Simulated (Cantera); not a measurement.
Cantera run:

```python
import numpy as np
import cantera as ct

gas_names = """
    C CCL CCL2 CCL3 CCL4 CH CHCL CHCL3 CH2 CH2CL2 CH3 CH3CL CH4 C2 C2CL2 C2CL4 C2CL6 C2H C2HCL
    C2H2,acetylene C2H2,vinylidene C2H3,vinyl C2H4 C2H5 C2H6 C3 C3H3,propargyl C3H4,allene C3H4,propyne
    C3H4,cyclo- C3H5,allyl C3H6,propylene C3H6,cyclo- C3H7,n-propyl C3H7,i-propyl C3H8 C4 C4H2
    C4H4,1,3-cyclo- C4H6,butadiene C4H6,2-butyne C4H6,cyclo- C4H8,1-butene C4H8,cis2-buten
    C4H8,tr2-butene C4H8,isobutene C4H8,cyclo- C4H9,n-butyl C4H9,i-butyl C4H9,s-butyl C4H9,t-butyl
    C4H10,isobutane C4H10,n-butane C5 C5H6,1,3cyclo- C5H8,cyclo- C5H10,1-pentene C5H10,cyclo-
    C5H11,pentyl C5H11,t-pentyl C5H12,n-pentane C5H12,i-pentane CH3C(CH3)2CH3 C6H2 C6H5,phenyl C6H6
    C6H10,cyclo- C6H12,1-hexene C6H12,cyclo- C6H13,n-hexyl C7H7,benzyl C7H8 C7H14,1-heptene
    C7H15,n-heptyl C7H16,n-heptane C8H8,styrene C8H10,ethylbenz C8H16,1-octene C8H17,n-octyl
    C8H18,isooctane C8H18,n-octane C9H19,n-nonyl C10H8,naphthale C10H21,n-decyl C12H9,o-bipheny
    C12H10,bipheny CL CL2 H HCL H2 Si SiC SiC2 SiC4H12 SiCL SiCL2 SiCL3 SiCL4 SiH SiHCL3 SiH2 SiH2CL2
    SiH3 SiH3CL SiH4 Si2 Si2C Si3
""".split()
cond_names = """
    C(gr) C6H6(L) C7H8(L) C8H18(L),n-octa Si(cr) Si(L) SiC(b)
""".split()


def load(file, names, dense=False):
    # The tables refer to 1 bar. Condensed volumes are neglected.
    table = {s.name: s for s in ct.Species.list_from_file(file)}
    out = []
    for n in names:
        d = dict(table[n].input_data)
        d["thermo"] = dict(d["thermo"], **{"reference-pressure": 1e5})
        if dense:
            d["equation-of-state"] = {"model": "constant-volume", "density": "1e6 g/cm^3"}
        out.append(ct.Species.from_dict(d))
    return out


gas = ct.Solution(thermo="ideal-gas", species=load("nasa_gas.yaml", gas_names))
cond = {s.name: ct.Solution(thermo="fixed-stoichiometry", species=[s], name=s.name)
        for s in load("nasa_condensed.yaml", cond_names, dense=True)}
atoms = {
    'SiH2Cl2': {'Si': 1, 'H': 2, 'CL': 2},
    'CH4': {'C': 1, 'H': 4},
    'H2': {'H': 2},
}
top_T = {'C(gr)': 4500, 'SiC(b)': 3050}  # K; cautious upper limits of use, not melting points


def equilibrate(T, P, feed):
    n = {}
    for name, mol in feed.items():
        for a, k in atoms[name].items():
            n[a] = n.get(a, 0.0) + k * mol
    gas.TPX = T, P, n
    mass = sum(n.values()) * gas.mean_molecular_weight
    gas.equilibrate("TP")
    valid = [c for c in cond.values() if c.min_temp <= T <= top_T.get(c.name, c.max_temp)]
    mix = ct.Mixture([(gas, mass / gas.mean_molecular_weight)] + [(c, 0.0) for c in valid])
    mix.T, mix.P = T, P
    mix.equilibrate("TP", solver="vcs", rtol=1e-11, max_steps=5000)
    return mix


results = []
feed = {'SiH2Cl2': 1, 'CH4': 0.03, 'H2': 13}  # mol
P = 1333.22  # Pa
for T in [1523, 1623, 1723, 1823, 1923, 2023, 2123, 2223, 2323, 2423, 2523]:
    mix = equilibrate(T, P, feed)
    results.append((T, P, feed, dict(zip(mix.species_names, mix.species_moles))))

top = {s: max(r[3][s] / sum(r[3][g] for g in gas_names) for r in results) for s in gas_names}
cols = sorted((s for s in top if top[s] > 0.0001), key=lambda s: -top[s])[:6]
seen = [c for c in cond_names if any(r[3].get(c, 0) > 1e-12 for r in results)]
print("log10 of partial pressures in bar; condensed amounts in mol")
print(f"{'T/K':>10s}" + "".join(f"{s[:9]:>10s}" for s in cols + seen))
for T, P, feed, n in results:
    ng = sum(n[g] for g in gas_names)
    print(f"{T:10.4g}" + "".join(f"{np.log10(max(n[s] / ng * P / 1e5, 1e-99)):10.3f}" for s in cols)
          + "".join(f"{n.get(c, 0):10.4g}" for c in seen))
```

It prints:

```
log10 of partial pressures in bar; condensed amounts in mol
       T/K        H2         H       HCL        Si     SiCL2        CL    Si(cr)     Si(L)    SiC(b)
      1523    -1.924    -5.598    -2.962    -7.744    -3.485    -6.732    0.5912         0      0.03
      1623    -1.924    -5.123    -2.968    -6.806    -3.468    -6.270      0.58         0      0.03
      1723    -1.925    -4.702    -2.967    -6.007    -3.469    -5.854         0    0.5804   0.02999
      1823    -1.927    -4.327    -2.951    -5.355    -3.498    -5.468         0    0.5987   0.02993
      1923    -1.930    -3.991    -2.939    -4.770    -3.529    -5.124         0     0.601    0.0296
      2023    -1.936    -3.689    -2.933    -4.245    -3.563    -4.816         0    0.5623   0.02792
      2123    -1.947    -3.419    -2.936    -3.770    -3.605    -4.542         0    0.4164   0.02065
      2223    -1.970    -3.178    -2.954    -3.337    -3.663    -4.302         0  0.002836         0
      2323    -1.994    -2.960    -2.914    -3.256    -3.913    -4.024         0         0         0
      2423    -2.024    -2.764    -2.909    -3.209    -4.224    -3.796         0         0         0
      2523    -2.065    -2.589    -2.935    -3.189    -4.584    -3.610         0         0         0
```

Equilibrium computed with Cantera from the NASA thermochemical tables; the gas is ideal and each condensed phase is pure. Mutual solubility and eutectic melting of coexisting phases are not modelled. The tables' values for SiCl, SiCl3 are old estimates; treat these amounts as uncertain. Gases not in the tables: Si2H6 and higher silanes.
